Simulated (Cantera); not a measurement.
Reactions in the system H-N-O-Zr

Standard-state values (1 bar) from the NASA 1993 polynomials, evaluated with Cantera. Values are per mole of reaction as written; species without (g) are pure solids or liquids, kept so even where they would boil at 1 bar. ZrN: taken at fixed stoichiometry.

NO(g) + 3 NH₃(g) + 4 ZrO₂ = 9 OH(g) + 4 ZrN

| T (K) | ΔH° (kJ) | ΔS° (J/K) | ΔG° (kJ) | log10 K |
|---|---|---|---|---|
| 598 | 3340.5 | 846.5 | 2834.3 | -247.57 |
| 748 | 3341.3 | 847.8 | 2707.2 | -189.05 |
| 898 | 3340.1 | 846.2 | 2580.1 | -150.08 |
| 1048 | 3337.4 | 843.5 | 2453.4 | -122.28 |
| 1198 | 3334.0 | 840.5 | 2327.1 | -101.46 |

H₂(g) + N₂O(g) + 2 Zr = 2 ZrN + H₂O(g)

| T (K) | ΔH° (kJ) | ΔS° (J/K) | ΔG° (kJ) | log10 K | condensed phases |
|---|---|---|---|---|---|
| 598 | -1054.0 | -162.0 | -957.1 | 83.60 | Zr(α), ZrN(s) |
| 748 | -1053.7 | -161.6 | -932.8 | 65.14 | Zr(α), ZrN(s) |
| 898 | -1053.6 | -161.6 | -908.5 | 52.85 | Zr(α), ZrN(s) |
| 1048 | -1053.8 | -161.7 | -884.3 | 44.07 | Zr(α), ZrN(s) |
| 1198 | -1061.5 | -168.5 | -859.6 | 37.48 | Zr(β), ZrN(s) |
